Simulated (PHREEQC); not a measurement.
## Acid mine or pickling water

Model water analysis in mmol/kgw, 25 °C, pH 2.8:

```csv
constituent,mmol/kgw
Na,103
K,2.88
Ca,2.9
Mg,0.964
Cl,24.6
S(6),34.5
```

Cl is adjusted to close the charge balance.
Valence states are taken as typed.

The numbers come from PHREEQC with the Pitzer model, pitzer.dat.

Problem. Give the saturation index SI = log(IAP/K) of Epsomite (MgSO4:7H2O), Sylvite (KCl), Halite (NaCl), Kieserite (MgSO4:H2O), before anything precipitates. Which could form?

Solution. Epsomite -3.83; Sylvite -5.03; Halite -4.15; Kieserite -5.40. All of them are undersaturated. (pH 2.80.)
